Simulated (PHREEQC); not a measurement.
Dissolve 0.012 mol HF, 0.00063 mol NaF and 0.015 mol (NH4)2SiF6 per kg of water at 25 °C. Closed to the air; pH follows from the charge balance.

The numbers come from PHREEQC with the ion-association model, phreeqc.dat.

Give the saturation index SI = log(IAP/K) of Quartz (SiO2), Chalcedony (SiO2), before anything precipitates. Which could form?

Quartz -2.36; Chalcedony -2.79. All of them are undersaturated. (pH 2.63.)

SiF6-2 is the database's only silicon fluoride.

A positive SI says that a solid can form, not how fast.
